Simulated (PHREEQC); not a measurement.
Part of a PHREEQC output (ion-association model, phreeqc.dat) (species under 1e-09 mol/kgw left out):

```
Initial solution 1.

-----------------------------Solution composition------------------------------

	Elements           Molality       Moles

	Ba                2.600e-02   2.600e-02

----------------------------Description of solution----------------------------

                                       pH  =  12.592      Charge balance
                                       pe  =   4.000
    Specific Conductance (µS/cm,  25°C)  = 10721
                        Density (g/cm³)  =   1.00197
                               Volume (L)  =   1.00248
                        Activity of water  =   0.999
                 Ionic strength (mol/kgw)  =   7.479e-02
                       Mass of water (kg)  =   1.000e+00
                 Total alkalinity (eq/kg)  =   5.200e-02
                       Temperature (°C)  =  25.00
                  Electrical balance (eq)  =  -1.469e-10
 Percent error, 100*(Cat-|An|)/(Cat+|An|)  =  -0.00
                               Iterations  =   7
                                  Total H  = 1.110644e+02
                                  Total O  = 5.555822e+01

----------------------------Distribution of species----------------------------

                                               Log       Log       Log    mole V
   Species          Molality    Activity  Molality  Activity     Gamma  cm³/mol

   OH-             5.039e-02   3.947e-02    -1.298    -1.404    -0.106     -3.80
   H2O             5.551e+01   9.987e-01     1.744    -0.001     0.000     18.07
Ba            2.600e-02
   Ba+2            2.439e-02   9.734e-03    -1.613    -2.012    -0.399    -12.09
   BaOH+           1.605e-03   1.286e-03    -2.794    -2.891    -0.096     (0)

------------------------------Saturation indices-------------------------------

  Phase               SI** log IAP   log K(298 K,   1 atm)

  H2(g)           -33.23    -36.33   -3.10  H2
  H2O(g)           -1.50     -0.00    1.50  H2O
  O2(g)           -16.82    -19.71   -2.89  O2

**For a gas, SI = log10(fugacity). Fugacity = pressure * phi / 1 atm.
  For ideal gases, phi = 1.
```

### Question
What share of the Ba does its main species hold, and what mean charge does dissolved Ba carry?

### Answer
Ba+2 holds 94 % of the Ba; over all its species the charge per Ba is 1.94.

This is a speciation only: nothing precipitates in the calculation. Rows of some solids may be left out of the saturation table. The pe isn't typed and stays at its default of 4, so the indices of metals, sulfur and redox gases mean little.
